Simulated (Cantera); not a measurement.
An isothermal, constant-pressure homogeneous reactor starts with C₂H₆ : O₂ : N₂ = 0.012 : 0.039 : 1 (molar parts), equivalence ratio 1.1, at 950 K and 6.10 bar.

Model: GRI-Mech 3.0 (53 species, 325 reactions), integrated in Cantera. Below about 1000 K GRI-Mech 3.0 lacks low-temperature oxidation paths. The temperature is held fixed by assumption; the heat of reaction is taken as removed at once.

x: mole fraction; the columns are a selection and need not sum to one.

| t (s) | x C₂H₆ | x O₂ | x H₂ | x H | x HO₂ | x CH₂O | x CH₃ |
|---|---|---|---|---|---|---|---|
| 0.000500 | 0.0114 | 0.0371 | 7.76e-12 | <1e-12 | 7.17e-10 | 3.20e-11 | 6.65e-10 |
| 0.00150 | 0.0114 | 0.0371 | 3.91e-11 | <1e-12 | 3.37e-9 | 1.53e-10 | 8.08e-10 |
| 0.00451 | 0.0114 | 0.0371 | 1.72e-10 | <1e-12 | 1.18e-8 | 5.73e-10 | 8.07e-10 |
| 0.0136 | 0.0114 | 0.0371 | 8.84e-10 | <1e-12 | 3.65e-8 | 2.17e-9 | 7.90e-10 |
| 0.0408 | 0.0114 | 0.0371 | ? | <1e-12 | 1.05e-7 | 9.60e-9 | 7.46e-10 |
| 0.122 | 0.0114 | 0.0371 | ? | <1e-12 | 2.75e-7 | 4.93e-8 | 6.56e-10 |
| 0.368 | 0.0114 | 0.0371 | ? | 2.13e-12 | 6.64e-7 | 2.46e-7 | 5.14e-10 |
| 1.11 | 0.0112 | 0.0370 | ? | 8.50e-12 | 1.73e-6 | 9.62e-7 | 3.25e-10 |
| 3.32 | 8.07e-8 | 0.00221 | ? | 1.18e-8 | 1.55e-6 | 2.18e-6 | 5.98e-9 |
| 9.98 | 1.05e-9 | 0.000269 | ? | 7.14e-9 | 2.43e-7 | 5.60e-8 | 3.68e-10 |
| 30.0 | 4.72e-10 | 1.01e-6 | ? | 4.23e-9 | 7.46e-10 | 1.96e-10 | 1.32e-10 |

### Question
What belongs in the gaps?

### Answer

- 0.0408, x H₂: 5.73e-9
- 0.122, x H₂: 4.30e-8
- 0.368, x H₂: 3.46e-7
- 1.11, x H₂: 3.37e-6
- 3.32, x H₂: 0.000283
- 9.98, x H₂: 0.000209
- 30.0, x H₂: 0.000540
